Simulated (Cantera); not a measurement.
What does this Cantera script print?

```python
import numpy as np
import cantera as ct

gas_names = """
    NO N
""".split()
cond_names = """
    Hg(cr) Hg(L) HgO(s)
""".split()


# ... load() reads the species with a 1 bar reference pressure and builds the phases ...
species = {s.name: s for s in load("nasa_gas.yaml", gas_names) + load("nasa_condensed.yaml", cond_names)}
# Each term lists the table entries of one substance; the one whose range holds T is used.
reactions = {
    'Hg + NO(g) = N(g) + HgO':
        [(-1, ['Hg(cr)', 'Hg(L)']), (-1, ['NO']), (1, ['N']), (1, ['HgO(s)'])],
}


def pick(names, T):
    return next(species[n] for n in names if species[n].thermo.min_temp <= T <= species[n].thermo.max_temp)


results = []
for label, terms in reactions.items():
    print(label)
    print("     T/K   dH/kJ  dS/(J/K)   dG/kJ   log10 K")
    for T in [448, 498, 548, 598, 648, 698, 748, 798]:
        used = [(nu, pick(names, T)) for nu, names in terms]
        dH = sum(nu * s.thermo.h(T) for nu, s in used) / 1e6
        dS = sum(nu * s.thermo.s(T) for nu, s in used) / 1e3
        dG = dH - T * dS / 1e3
        logK = -dG * 1e6 / (ct.gas_constant * T * np.log(10))
        results.append((label, T, dH, dS, dG, logK, [s.name for _, s in used]))
        print(f"{T:8g} {dH:8.1f} {dS:8.1f} {dG:8.1f} {logK:8.2f}")
```

Result:

```
Hg + NO(g) = N(g) + HgO
     T/K   dH/kJ  dS/(J/K)   dG/kJ   log10 K
     448    292.2    -59.0    318.6   -37.15
     498    292.9    -57.5    321.5   -33.73
     548    293.7    -56.1    324.4   -30.92
     598    294.5    -54.7    327.2   -28.58
     648    295.3    -53.3    329.9   -26.59
     698    296.2    -52.0    332.5   -24.88
     748    297.1    -50.8    335.1   -23.40
     798    298.0    -49.6    337.6   -22.10
```

Cantera with NASA thermochemical tables; ideal gases at 1 bar, condensed phases pure. Condensed species are held in their standard states even where they would react or evaporate.
